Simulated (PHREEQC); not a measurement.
**Alkaline etch or developer: speciation**

Consider water at 25 °C with 0.037 mol TMAH, 0.0027 mol Na2SiO3 and 0.0017 mol (CH3)4NCl per kg of water. It is in equilibrium with CO2 at log p = -1 (atm). Otherwise closed; pH follows from the charge balance.

Computed with PHREEQC (ion-association model, phreeqc.dat).

**Question.** Give the saturation index SI = log(IAP/K) of Quartz (SiO2), Chalcedony (SiO2), SiO2(a) (SiO2), before anything precipitates. Which could form?

**Answer.** Quartz +1.42; Chalcedony +0.99; SiO2(a) +0.15. Supersaturated: Quartz, Chalcedony, SiO2(a). (pH 7.37.)

(CH3)4N+ isn't in the database: it is added as a free cation with an ion size of 4 Å.
